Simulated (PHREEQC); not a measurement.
A solution holds 0.011 mol TMAH and 8.1e-05 mol NaAlO2 per kg of water, at 35 °C. Closed to the air; pH follows from the charge balance.

The numbers come from PHREEQC with the ion-association model, wateq4f.dat.

Q: Give the saturation index SI = log(IAP/K) of Boehmite (AlOOH), Al(OH)3(a) (Al(OH)3), Gibbsite (Al(OH)3), before anything precipitates. Which could form?

A: Boehmite -2.07; Al(OH)3(a) -4.33; Gibbsite -1.72. All of them are undersaturated. (pH 11.68.)

(CH3)4N+ isn't in the database: it is added as a free cation with an ion size of 4 Å.

A positive SI says that a solid can form, not how fast.
